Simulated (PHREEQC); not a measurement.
PHREEQC input (ion-association model, wateq4f.dat):

```
SOLUTION 1
  temp 39
  units mmol/kgw
  pH 7 charge
  Sr 4.3
END
```

Output (species under 1e-08 mol/kgw left out):

```
Initial solution 1.

-----------------------------Solution composition------------------------------

	Elements           Molality       Moles

	Sr                4.300e-03   4.300e-03

----------------------------Description of solution----------------------------

                                       pH  =  11.451      Charge balance
                                       pe  =   4.000
                        Activity of water  =   1.000
                 Ionic strength (mol/kgw)  =   1.281e-02
                       Mass of water (kg)  =   1.000e+00
                 Total alkalinity (eq/kg)  =   8.600e-03
                       Temperature (°C)  =  39.00
                  Electrical balance (eq)  =  -8.524e-16
 Percent error, 100*(Cat-|An|)/(Cat+|An|)  =  -0.00
                               Iterations  =   8
                                  Total H  = 1.110210e+02
                                  Total O  = 5.551482e+01

----------------------------Distribution of species----------------------------

                                               Log       Log       Log    mole V
   Species          Molality    Activity  Molality  Activity     Gamma  cm³/mol

   OH-             8.556e-03   7.584e-03    -2.068    -2.120    -0.052     (0)
   H2O             5.551e+01   9.998e-01     1.744    -0.000     0.000     18.15
Sr            4.300e-03
   Sr+2            4.256e-03   2.708e-03    -2.371    -2.567    -0.196     (0)
   SrOH+           4.404e-05   3.926e-05    -4.356    -4.406    -0.050     (0)

------------------------------Saturation indices-------------------------------

  Phase               SI** log IAP   log K(312 K,   1 atm)

  H2(g)           -30.90    -34.11   -3.21  H2
  H2O(g)           -1.16     -0.00    1.16  H2O
  O2(g)           -16.86    -19.84   -2.98  O2

**For a gas, SI = log10(fugacity). Fugacity = pressure * phi / 1 atm.
  For ideal gases, phi = 1.
```

This is a speciation only: nothing precipitates in the calculation. Away from 25 °C the constants follow the database's enthalpies or fits; those with neither stay at their 25 °C values. Rows of some solids may be left out of the saturation table. The pe isn't typed and stays at its default of 4, so the indices of metals, sulfur and redox gases mean little. Solids whose constants lack an enthalpy keep their 25 °C log K in the table.
